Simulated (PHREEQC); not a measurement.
Part of a PHREEQC output (ion-association model, wateq4f.dat) (species under 1e-09 mol/kgw left out):

```
Initial solution 1.

-----------------------------Solution composition------------------------------

	Elements           Molality       Moles

	Cl                2.000e-02   2.000e-02
	F                 9.000e-03   9.000e-03
	Si                1.300e-03   1.300e-03

----------------------------Description of solution----------------------------

                                       pH  =   1.714      Charge balance
                                       pe  =   4.000
                        Activity of water  =   0.999
                 Ionic strength (mol/kgw)  =   2.267e-02
                       Mass of water (kg)  =   1.000e+00
                 Total alkalinity (eq/kg)  =  -2.900e-02
                       Temperature (°C)  =  25.00
                  Electrical balance (eq)  =  -9.894e-15
 Percent error, 100*(Cat-|An|)/(Cat+|An|)  =  -0.00
                               Iterations  =  11
                                  Total H  = 1.110399e+02
                                  Total O  = 5.550807e+01

----------------------------Distribution of species----------------------------

                                               Log       Log       Log    mole V
   Species          Molality    Activity  Molality  Activity     Gamma  cm³/mol

   H+              2.183e-02   1.931e-02    -1.661    -1.714    -0.053      0.00
   H2O             5.551e+01   9.992e-01     1.744    -0.000     0.000     18.07
Cl            2.000e-02
   Cl-             2.000e-02   1.722e-02    -1.699    -1.764    -0.065     (0)
F             9.000e-03
   HF              3.747e-03   3.766e-03    -2.426    -2.424     0.002     (0)
   SiF6-2          8.373e-04   4.750e-04    -3.077    -3.323    -0.246     (0)
   F-              1.512e-04   1.300e-04    -3.821    -3.886    -0.065     (0)
   H2F2            3.678e-05   3.697e-05    -4.434    -4.432     0.002     (0)
   HF2-            2.185e-06   1.879e-06    -5.661    -5.726    -0.065     (0)
Si            1.300e-03
   SiF6-2          8.373e-04   4.750e-04    -3.077    -3.323    -0.246     (0)
   H4SiO4          4.627e-04   4.651e-04    -3.335    -3.332     0.002     (0)

------------------------------Saturation indices-------------------------------

  Phase               SI** log IAP   log K(298 K,   1 atm)

  Chalcedony        0.22     -3.33   -3.55  SiO2
  Cristobalite      0.26     -3.33   -3.59  SiO2
  H2(g)           -11.43    -14.58   -3.15  H2
  H2O(g)           -1.51     -0.00    1.51  H2O
  O2(g)           -60.33    -63.22   -2.89  O2
  Quartz            0.65     -3.33   -3.98  SiO2
  Silicagel        -0.31     -3.33   -3.02  SiO2
  SiO2(a)          -0.62     -3.33   -2.71  SiO2

**For a gas, SI = log10(fugacity). Fugacity = pressure * phi / 1 atm.
  For ideal gases, phi = 1.
```

Task: What share of the Si does its main species hold, and what mean charge does dissolved Si carry?

Result: SiF6-2 holds 64 % of the Si; over all its species the charge per Si is -1.29.

This is a speciation only: nothing precipitates in the calculation. Examples of supersaturated solids here: Quartz (slow to form), Chalcedony (slow to form). Others may be too. SiF6-2 is the database's only silicon fluoride. Rows of some solids may be left out of the saturation table. The pe isn't typed and stays at its default of 4, so the indices of metals, sulfur and redox gases mean little.
